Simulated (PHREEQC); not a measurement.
Make-up at 25 °C: 30 mmol/kgw CuSO4, 0.015 mmol/kgw H3AsO4 and 7.4 mmol/kgw H2SO4. Closed to the air; pH follows from the charge balance.

The numbers come from PHREEQC with the ion-association model, wateq4f.dat.

Task: Give the saturation index SI = log(IAP/K) of Tenorite (CuO), Chalcanthite (CuSO4:5H2O), before anything precipitates. Which could form?

Result: Tenorite -5.41; Chalcanthite -1.59. All of them are undersaturated. (pH 2.16.)

The database has no arsenate complexes of Cu.
